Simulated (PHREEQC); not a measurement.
PHREEQC input (ion-association model, wateq4f.dat):

```
SOLUTION 1
  temp 25
  units mmol/kgw
  pH 7 charge
  N(-3) 3.2
  C(4) 1 CO2(g) 0
END
```

Output (species under 1e-08 mol/kgw left out):

```
Initial solution 1.

-----------------------------Solution composition------------------------------

	Elements           Molality       Moles

	C(4)              3.723e-02   3.723e-02  Equilibrium with CO2(g)
	N(-3)             3.200e-03   3.200e-03

----------------------------Description of solution----------------------------

                                       pH  =   5.300      Charge balance
                                       pe  =   4.000
                        Activity of water  =   0.999
                 Ionic strength (mol/kgw)  =   3.205e-03
                       Mass of water (kg)  =   1.000e+00
                 Total alkalinity (eq/kg)  =   3.200e-03
                       Total CO2 (mol/kg)  =   3.723e-02
                       Temperature (°C)  =  25.00
                  Electrical balance (eq)  =   8.454e-19
 Percent error, 100*(Cat-|An|)/(Cat+|An|)  =   0.00
                               Iterations  =   7
                                  Total H  = 1.110284e+02
                                  Total O  = 5.558387e+01

----------------------------Distribution of species----------------------------

                                               Log       Log       Log    mole V
   Species          Molality    Activity  Molality  Activity     Gamma  cm³/mol

   H+              5.310e-06   5.016e-06    -5.275    -5.300    -0.025      0.00
   H2O             5.551e+01   9.993e-01     1.744    -0.000     0.000     18.07
C(4)          3.723e-02
   CO2             3.402e-02   3.405e-02    -1.468    -1.468     0.000     (0)
   HCO3-           3.205e-03   3.017e-03    -2.494    -2.520    -0.026     (0)
   CO3-2           3.592e-08   2.821e-08    -7.445    -7.550    -0.105     (0)
N(-3)         3.200e-03
   NH4+            3.200e-03   3.008e-03    -2.495    -2.522    -0.027     (0)
   NH3             3.418e-07   3.418e-07    -6.466    -6.466     0.000     (0)

------------------------------Saturation indices-------------------------------

  Phase               SI** log IAP   log K(298 K,   1 atm)

  CO2(g)            0.00     -1.47   -1.47  CO2
  H2(g)           -18.60    -21.75   -3.15  H2
  H2O(g)           -1.51     -0.00    1.51  H2O
  NH3(g)           -8.24     -6.47    1.77  NH3
  O2(g)           -45.99    -48.88   -2.89  O2

**For a gas, SI = log10(fugacity). Fugacity = pressure * phi / 1 atm.
  For ideal gases, phi = 1.
```

This is a speciation only: nothing precipitates in the calculation. Complexes and solids missing from the database can't appear. Rows of some solids may be left out of the saturation table. The pe isn't typed and stays at its default of 4, so the indices of metals, sulfur and redox gases mean little.
